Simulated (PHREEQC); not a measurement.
Make-up at 25 °C: 1.9 mol K2CO3 and 0.025 mol H3BO3 per kg of water. Closed to the air; pH follows from the charge balance.

The numbers come from PHREEQC with the Pitzer model, pitzer.dat.

| quantity | before | after |
|---|---|---|
| pH | 11.66 | 10.59 |
| ionic strength (mol/kgw) | 5.67 | 5.96 |
| B(OH)3 (mol/kgw) | 0.000165 | 0.00182 |
| B3O3(OH)4- (mol/kgw) | 2.11e-8 | 2.47e-6 |
| SI of Boric_acid,s (B(OH)3) | -4.22 | -3.20 |

### Question
Name the change that produced these shifts.
A) H3BO3 from 0.025 to 0.05 mol/kgw
B) H3BO3 from 0.025 to 0.125 mol/kgw
C) 0.28 mol/kgw NaHCO3 added
D) K2CO3 from 1.9 to 3.8 mol/kgw
E) 0.099 mol/kgw KBr added

### Answer
C, 0.28 mol/kgw NaHCO3 added

Precipitation was switched off in this run. In brines, pH and single-ion activities rest on the MacInnes convention.
